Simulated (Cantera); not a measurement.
A Cantera script and its output.

```python
import numpy as np
import cantera as ct

gas = ct.Solution("gri30.yaml")
gas.TPX = 1275, 100000, {'C2H4': 0.0025, 'O2': 0.038, 'N2': 1}
reactor = ct.IdealGasConstPressureReactor(gas, energy="off", clone=False)
net = ct.ReactorNet([reactor])
net.rtol, net.atol = 1e-08, 1e-18
show = ['C2H4', 'O2', 'C2H', 'HCO', 'CH4']
times = np.geomspace(1e-06, 6, 15)

steps = ct.SolutionArray(gas, extra=["t"])
rows = []
print(f"{'t/s':>10s}{'T/K':>9s}{'P/Pa':>11s}" + "".join(f"{s:>11s}" for s in show))
for t in times:
    while net.time < t:
        t_next = net.step()
        steps.append(gas.state, t=t_next)
    rows.append([np.interp(t, steps.t, y) for y in (steps.T, steps.P, *steps(*show).X.T)])
    print(f"{t:10.3e}{rows[-1][0]:9.1f}{rows[-1][1]:11.4g}" + "".join(f"{x:11.3e}" for x in rows[-1][2:]))
rate = np.gradient(steps.T, steps.t)
print("integrator steps:", len(steps.t))
if steps.T.max() > steps.T[0] + 200:
    print(f"time of steepest temperature rise: {steps.t[rate.argmax()]:.4e} s")
gas.TPX = 1275, 100000, {'C2H4': 0.0025, 'O2': 0.038, 'N2': 1}
gas.equilibrate("TP")
print(f"equilibrium (TP): T = {gas.T:.1f} K  " + "  ".join(f"{s} {gas[s].X[0]:.3e}" for s in show))
```

Output:

```
       t/s      T/K       P/Pa       C2H4         O2        C2H        HCO        CH4
 1.000e-06   1275.0      1e+05  2.403e-03  3.652e-02  9.735e-25  4.292e-15  7.380e-20
 3.049e-06   1275.0      1e+05  2.403e-03  3.652e-02  1.937e-23  8.558e-15  4.214e-18
 9.296e-06   1275.0      1e+05  2.403e-03  3.652e-02  4.595e-22  1.953e-14  1.788e-16
 2.834e-05   1275.0      1e+05  2.403e-03  3.652e-02  1.023e-20  6.789e-14  6.586e-15
 8.642e-05   1275.0      1e+05  2.403e-03  3.652e-02  3.566e-19  5.879e-13  3.173e-13
 2.635e-04   1275.0      1e+05  2.403e-03  3.652e-02  2.705e-16  1.365e-10  1.341e-10
 8.034e-04   1275.0      1e+05  2.581e-05  3.144e-02  3.724e-10  2.749e-07  2.141e-05
 2.449e-03   1275.0      1e+05  2.005e-21  3.022e-02  1.334e-23  1.080e-10  8.787e-12
 7.468e-03   1275.0      1e+05 -8.408e-19  2.964e-02 -1.295e-25  8.297e-12 -1.411e-19
 2.277e-02   1275.0      1e+05  2.299e-28  2.937e-02  5.578e-31  1.681e-13 -1.112e-21
 6.943e-02   1275.0      1e+05  1.781e-28  2.932e-02  1.095e-32  1.224e-15 -3.592e-19
 2.117e-01   1275.0      1e+05  2.857e-28  2.931e-02  1.017e-33  6.113e-18 -8.808e-19
 6.454e-01   1275.0      1e+05  4.645e-32  2.931e-02  1.394e-34  3.522e-20  2.759e-21
 1.968e+00   1275.0      1e+05 -1.047e-33  2.931e-02  4.680e-35  6.715e-22 -5.101e-22
 6.000e+00   1275.0      1e+05  4.906e-33  2.931e-02  3.305e-35  3.531e-22  3.412e-25
integrator steps: 1941
equilibrium (TP): T = 1275.0 K  C2H4 3.523e-58  O2 2.924e-02  C2H 3.852e-55  HCO 3.511e-22  CH4 2.168e-37
```

Computed with Cantera and GRI-Mech 3.0 (53 species, 325 reactions). GRI-Mech 3.0 was tuned for natural gas; its chemistry of ethylene as a main component is partial and can be far from experiment.
